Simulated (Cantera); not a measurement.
Feed: 1 mol Al2O3, 0.16 mol MgCl2, 0.6 mol O2, held at 2027 °C and 0.00133 bar.

Equilibrium computed with Cantera from the NASA thermochemical tables; the gas is ideal and each condensed phase is pure. Candidate condensed phases: Al, AlCl3, Al2O3, Mg, MgAl2O4, MgCl2, MgO; 22 gas species. Mutual solubility and eutectic melting of coexisting phases are not modelled. Condensed phases not in the tables: alloys, solid solutions and most ternary compounds. The numbers say what is thermodynamically allowed, not how fast it happens.

Base state: O2 0.541, Cl 0.351, O 0.100, MgCl2 0.00422, Mg 0.00241, AlOCl 0.000860, MgCl 0.000352, MgO 0.000173 (mole fractions); condensed: Al2O3(s) + MgAl2O4(s).

Q: What changes in the equilibrium state with this change: MgCl2 from 0.16 to 0.35 mol?

A: 
```tsv
species	before	after
Cl	0.351	0.568
O2	0.541	0.334
O	0.100	0.0786
MgCl2	0.00422	0.0140
AlOCl	0.000860	0.00157
AlCl2	5.83e-6	2.19e-5
Cl2	4.09e-5	0.000107
AlCl	5.75e-5	0.000134
MgCl	0.000352	0.000724
Mg	0.00241	0.00307
Al2O3(s), mol	0.846	0.670
MgAl2O4(s), mol	0.154	0.329
```
The tables' values for AlCl2 are old estimates; treat these amounts as uncertain.
